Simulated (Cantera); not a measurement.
Predominance diagram of B at 1875 K against the partial pressures of O2 and N2 (log10, bar). Standard-state values (1 bar) from the NASA 1993 polynomials, evaluated with Cantera. Candidates: B(s), BN(s), B2O3(l). Only these pure phases compete in this equilibrium. 

**Question.** Which phase is stable at these pairs, and which metal-bearing vapour leads over it? (-19, -4.6); (-13, -11.1); (-2, -10.2); (-14, -7.4); (-9, -11.1); (-8, -0.9); (-14, -5.6)

**Answer.** 
```json
[
 {"log p(O2)": "-19", "log p(N2)": "-4.6", "phase": "BN(s)", "chief vapour": "BO", "log p (bar)": "-4.9"},
 {"log p(O2)": "-13", "log p(N2)": "-11.1", "phase": "B2O3(l)", "chief vapour": "B2O3", "log p (bar)": "-2.0"},
 {"log p(O2)": "-2", "log p(N2)": "-10.2", "phase": "B2O3(l)", "chief vapour": "B2O3", "log p (bar)": "-2.0"},
 {"log p(O2)": "-14", "log p(N2)": "-7.4", "phase": "B2O3(l)", "chief vapour": "B2O3", "log p (bar)": "-2.0"},
 {"log p(O2)": "-9", "log p(N2)": "-11.1", "phase": "B2O3(l)", "chief vapour": "B2O3", "log p (bar)": "-2.0"},
 {"log p(O2)": "-8", "log p(N2)": "-0.9", "phase": "B2O3(l)", "chief vapour": "B2O3", "log p (bar)": "-2.0"},
 {"log p(O2)": "-14", "log p(N2)": "-5.6", "phase": "B2O3(l)", "chief vapour": "B2O3", "log p (bar)": "-2.0"}
]
```
